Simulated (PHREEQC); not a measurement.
Part of a PHREEQC output (ion-association model, wateq4f.dat) (species under 1e-09 mol/kgw left out):

```
Initial solution 1.

-----------------------------Solution composition------------------------------

	Elements           Molality       Moles

	Cl                8.400e-03   8.400e-03
	Li                5.200e-01   5.200e-01
	Mn(2)             1.200e-02   1.200e-02
	N(5)              2.400e-02   2.400e-02
	S(6)              2.600e-01   2.600e-01

----------------------------Description of solution----------------------------

                                       pH  =   3.426      Charge balance
                                       pe  =   4.000
                        Activity of water  =   0.987
                 Ionic strength (mol/kgw)  =   6.568e-01
                       Mass of water (kg)  =   1.000e+00
                 Total alkalinity (eq/kg)  =  -8.400e-03
                       Temperature (°C)  =  85.00
                  Electrical balance (eq)  =   7.317e-11
 Percent error, 100*(Cat-|An|)/(Cat+|An|)  =   0.00
                               Iterations  =   9
                                  Total H  = 1.110208e+02
                                  Total O  = 5.661822e+01

----------------------------Distribution of species----------------------------

                                               Log       Log       Log    mole V
   Species          Molality    Activity  Molality  Activity     Gamma  cm³/mol

   H+              5.118e-04   3.752e-04    -3.291    -3.426    -0.135      0.00
   OH-             1.380e-09   7.963e-10    -8.860    -9.099    -0.239     (0)
   H2O             5.551e+01   9.871e-01     1.744    -0.006     0.000     18.60
Cl            8.400e-03
   Cl-             8.377e-03   4.945e-03    -2.077    -2.306    -0.229     (0)
   MnCl+           2.334e-05   1.482e-05    -4.632    -4.829    -0.197     (0)
   MnCl2           2.750e-08   3.199e-08    -7.561    -7.495     0.066     (0)
Li            5.200e-01
   Li+             4.605e-01   3.065e-01    -0.337    -0.514    -0.177     (0)
   LiSO4-          5.945e-02   3.775e-02    -1.226    -1.423    -0.197     (0)
Mn(2)         1.200e-02
   MnSO4           8.227e-03   9.570e-03    -2.085    -2.019     0.066     (0)
   Mn+2            3.749e-03   7.357e-04    -2.426    -3.133    -0.707     (0)
   MnCl+           2.334e-05   1.482e-05    -4.632    -4.829    -0.197     (0)
   Mn(NO3)2        3.975e-07   4.624e-07    -6.401    -6.335     0.066     (0)
   MnCl2           2.750e-08   3.199e-08    -7.561    -7.495     0.066     (0)
   MnOH+           4.595e-09   2.918e-09    -8.338    -8.535    -0.197     (0)
N(5)          2.400e-02
   NO3-            2.400e-02   1.329e-02    -1.620    -1.877    -0.257     (0)
   Mn(NO3)2        3.975e-07   4.624e-07    -6.401    -6.335     0.066     (0)
S(6)          2.600e-01
   SO4-2           1.844e-01   2.821e-02    -0.734    -1.550    -0.815     (0)
   LiSO4-          5.945e-02   3.775e-02    -1.226    -1.423    -0.197     (0)
   MnSO4           8.227e-03   9.570e-03    -2.085    -2.019     0.066     (0)
   HSO4-           7.888e-03   4.870e-03    -2.103    -2.312    -0.209     (0)

------------------------------Saturation indices-------------------------------

  Phase               SI** log IAP   log K(358 K,   1 atm)

  Birnessite      -25.04     18.56   43.60  MnO2
  H2(g)           -14.85    -18.22   -3.37  H2
  H2O(g)           -0.22     -0.01    0.22  H2O
  Hausmannite     -22.69     25.98   48.67  Mn3O4
  Manganite       -14.21     11.13   25.34  MnOOH
  MnCl2:4H2O      -12.61     -7.77    4.84  MnCl2:4H2O
  MnSO4            -5.45     -4.68    0.77  MnSO4
  Nsutite         -24.01     18.56   42.56  MnO2
  O2(g)           -36.73    -39.84   -3.11  O2
  Pyrochroite     -11.49      3.71   15.20  Mn(OH)2
  Pyrolusite      -14.83     18.56   33.38  MnO2

**For a gas, SI = log10(fugacity). Fugacity = pressure * phi / 1 atm.
  For ideal gases, phi = 1.
```

**Question.** What share of the Li does its main species hold, and what mean charge does dissolved Li carry?

**Answer.** Li+ holds 89 % of the Li; over all its species the charge per Li is 0.77.

This is a speciation only: nothing precipitates in the calculation. Away from 25 °C the constants follow the database's enthalpies or fits; those with neither stay at their 25 °C values. Rows of some solids may be left out of the saturation table. The pe isn't typed and stays at its default of 4, so the indices of metals, sulfur and redox gases mean little. Solids whose constants lack an enthalpy keep their 25 °C log K in the table.
